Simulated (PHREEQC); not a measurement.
Part of a PHREEQC output (ion-association model, wateq4f.dat) (species under 1e-09 mol/kgw left out):

```
Initial solution 1.

-----------------------------Solution composition------------------------------

	Elements           Molality       Moles

	As(3)             1.400e-03   1.400e-03
	Na                1.400e-03   1.400e-03

----------------------------Description of solution----------------------------

                                       pH  =  10.108      Charge balance
                                       pe  =   4.000
                        Activity of water  =   1.000
                 Ionic strength (mol/kgw)  =   1.400e-03
                       Mass of water (kg)  =   1.000e+00
                 Total alkalinity (eq/kg)  =   1.400e-03
                       Temperature (°C)  =  25.00
                  Electrical balance (eq)  =   2.819e-17
 Percent error, 100*(Cat-|An|)/(Cat+|An|)  =   0.00
                               Iterations  =   7
                                  Total H  = 1.110155e+02
                                  Total O  = 5.551055e+01

----------------------------Distribution of species----------------------------

                                               Log       Log       Log    mole V
   Species          Molality    Activity  Molality  Activity     Gamma  cm³/mol

   OH-             1.338e-04   1.283e-04    -3.874    -3.892    -0.018     (0)
   H2O             5.551e+01   1.000e+00     1.744    -0.000     0.000     18.07
As(3)         1.400e-03
   H2AsO3-         1.266e-03   1.214e-03    -2.898    -2.916    -0.018     (0)
   H3AsO3          1.338e-04   1.339e-04    -3.873    -3.873     0.000     (0)
   HAsO3-2         3.670e-08   3.104e-08    -7.435    -7.508    -0.073     (0)
Na            1.400e-03
   Na+             1.400e-03   1.343e-03    -2.854    -2.872    -0.018     (0)

------------------------------Saturation indices-------------------------------

  Phase               SI** log IAP   log K(298 K,   1 atm)

  Arsenolite       -6.37     -7.75   -1.38  As2O3
  As_native       -33.66    -46.20  -12.53  As
  Claudetite       -6.41     -7.75   -1.34  As2O3
  H2(g)           -28.22    -31.37   -3.15  H2
  H2O(g)           -1.51     -0.00    1.51  H2O
  O2(g)           -26.76    -29.65   -2.89  O2

**For a gas, SI = log10(fugacity). Fugacity = pressure * phi / 1 atm.
  For ideal gases, phi = 1.
```

Question: What share of the As does its main species hold, and what mean charge does dissolved As carry?

Answer: H2AsO3- holds 90 % of the As; over all its species the charge per As is -0.90.

Precipitation was switched off in this run. Rows of some solids may be left out of the saturation table. The pe isn't typed and stays at its default of 4, so the indices of metals, sulfur and redox gases mean little.
